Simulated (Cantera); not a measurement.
Cantera with NASA thermochemical tables; ideal gases at 1 bar, condensed phases pure. Values are per mole of reaction as written; species without (g) are pure solids or liquids, kept so even where they would boil at 1 bar.

### Question
Between 300 and 1400 K, where is each reaction favourable under standard conditions?
- 3 N₂O(g) + 6 CrO₃(g) = 6 CrN + 7 O₃(g)
- Cr₂N + 3 OH(g) = 3 H(g) + N(g) + Cr₂O₃

### Answer
- 3 N₂O(g) + 6 CrO₃(g) = 6 CrN + 7 O₃(g): ΔG° is 1910 kJ at 300 K and 2216 kJ at 1400 K; it stays positive (K < 1). ΔH° is 1884 kJ and ΔS° -237 J/K at 1400 K.
- Cr₂N + 3 OH(g) = 3 H(g) + N(g) + Cr₂O₃: ΔG° is 11 kJ at 300 K and 16 kJ at 1400 K; it stays positive (K < 1). ΔH° is 32 kJ and ΔS° 11 J/K at 1400 K.
